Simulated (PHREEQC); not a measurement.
Part of a PHREEQC output (ion-association model, wateq4f.dat) (species under 1e-09 mol/kgw left out):

```
Initial solution 1.

-----------------------------Solution composition------------------------------

	Elements           Molality       Moles

	B                 1.800e-02   1.800e-02
	Cl                2.400e-01   2.400e-01
	K                 2.400e-01   2.400e-01
	Na                1.120e-03   1.120e-03
	Ni                3.900e-03   3.900e-03
	S(6)              4.460e-03   4.460e-03

----------------------------Description of solution----------------------------

                                       pH  =   5.456      Charge balance
                                       pe  =   4.000
                        Activity of water  =   0.991
                 Ionic strength (mol/kgw)  =   2.525e-01
                       Mass of water (kg)  =   1.000e+00
                 Total alkalinity (eq/kg)  =  -2.980e-15
                       Temperature (°C)  =  25.00
                  Electrical balance (eq)  =  -2.746e-15
 Percent error, 100*(Cat-|An|)/(Cat+|An|)  =  -0.00
                               Iterations  =   6
                                  Total H  = 1.110664e+02
                                  Total O  = 5.557806e+01

----------------------------Distribution of species----------------------------

                                               Log       Log       Log    mole V
   Species          Molality    Activity  Molality  Activity     Gamma  cm³/mol

   H+              4.432e-06   3.496e-06    -5.353    -5.456    -0.103      0.00
   OH-             4.127e-09   2.839e-09    -8.384    -8.547    -0.162     (0)
   H2O             5.551e+01   9.914e-01     1.744    -0.004     0.000     18.07
B             1.800e-02
   H3BO3           1.800e-02   1.907e-02    -1.745    -1.720     0.025     (0)
   H2BO3-          4.768e-06   3.140e-06    -5.322    -5.503    -0.181     (0)
Cl            2.400e-01
   Cl-             2.391e-01   1.659e-01    -0.621    -0.780    -0.159     (0)
   NiCl+           5.095e-04   3.761e-04    -3.293    -3.425    -0.132     (0)
   NiCl2           2.137e-04   2.265e-04    -3.670    -3.645     0.025     (0)
K             2.400e-01
   K+              2.387e-01   1.657e-01    -0.622    -0.781    -0.159     (0)
   KSO4-           1.291e-03   9.452e-04    -2.889    -3.024    -0.136     (0)
Na            1.120e-03
   Na+             1.115e-03   8.166e-04    -2.953    -3.088    -0.135     (0)
   NaSO4-          4.540e-06   3.324e-06    -5.343    -5.478    -0.136     (0)
Ni            3.900e-03
   Ni+2            3.042e-03   9.024e-04    -2.517    -3.045    -0.528     (0)
   NiCl+           5.095e-04   3.761e-04    -3.293    -3.425    -0.132     (0)
   NiCl2           2.137e-04   2.265e-04    -3.670    -3.645     0.025     (0)
   NiSO4           1.348e-04   1.429e-04    -3.870    -3.845     0.025     (0)
   NiOH+           4.787e-08   3.533e-08    -7.320    -7.452    -0.132     (0)
   Ni(SO4)2-2      2.100e-08   6.231e-09    -7.678    -8.205    -0.528     (0)
S(6)          4.460e-03
   SO4-2           3.029e-03   8.120e-04    -2.519    -3.090    -0.572     (0)
   KSO4-           1.291e-03   9.452e-04    -2.889    -3.024    -0.136     (0)
   NiSO4           1.348e-04   1.429e-04    -3.870    -3.845     0.025     (0)
   NaSO4-          4.540e-06   3.324e-06    -5.343    -5.478    -0.136     (0)
   HSO4-           3.872e-07   2.760e-07    -6.412    -6.559    -0.147     (0)
   Ni(SO4)2-2      2.100e-08   6.231e-09    -7.678    -8.205    -0.528     (0)

------------------------------Saturation indices-------------------------------

  Phase               SI** log IAP   log K(298 K,   1 atm)

  Bunsenite        -4.59      7.86   12.45  NiO
  H2(g)           -18.91    -22.06   -3.15  H2
  H2O(g)           -1.51     -0.00    1.51  H2O
  Halite           -5.45     -3.87    1.58  NaCl
  Mirabilite       -8.19     -9.30   -1.11  Na2SO4:10H2O
  Morenosite       -3.80     -6.16   -2.36  NiSO4:7H2O
  Ni(OH)2          -2.94      7.86   10.80  Ni(OH)2
  Ni4(OH)6SO4     -14.55     17.45   32.00  Ni4(OH)6SO4
  O2(g)           -45.37    -48.26   -2.89  O2
  Retgersite       -4.12     -6.16   -2.04  NiSO4:6H2O
  Thenardite       -9.09     -9.27   -0.18  Na2SO4

**For a gas, SI = log10(fugacity). Fugacity = pressure * phi / 1 atm.
  For ideal gases, phi = 1.
```

Question: What share of the S does its main species hold, and what mean charge does dissolved S carry?

Answer: SO4-2 holds 68 % of the S; over all its species the charge per S is -1.65.

Precipitation was switched off in this run. Complexes and solids missing from the database can't appear. Rows of some solids may be left out of the saturation table. The pe isn't typed and stays at its default of 4, so the indices of metals, sulfur and redox gases mean little.
